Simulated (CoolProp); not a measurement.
The fluid at 322.15 K and 0.223 MPa is throttled through a valve to 0.0753 MPa with no heat exchange. The same conditions are run with several fluids, on thermodynamics alone (safety and materials aside).

Model: reference Helmholtz-energy equation of state of each fluid (R21: Platzer 1990; sulfur hexafluoride: Guder 2009; ethane: Bücker 2006; fluoroethane (R161): Wu 2012; CHF3 (R23): Penoncello 2003), in CoolProp. The equations of Platzer and Polt are older, rougher fits.

```tsv
fluid	temperature change (K)	final density (kg/m³)
R21	-5.0	2.99
sulfur hexafluoride	-1.1	4.15
ethane	-1.3	0.853
fluoroethane (R161)	-2.5	1.37
CHF3 (R23)	-1.5	1.99
```
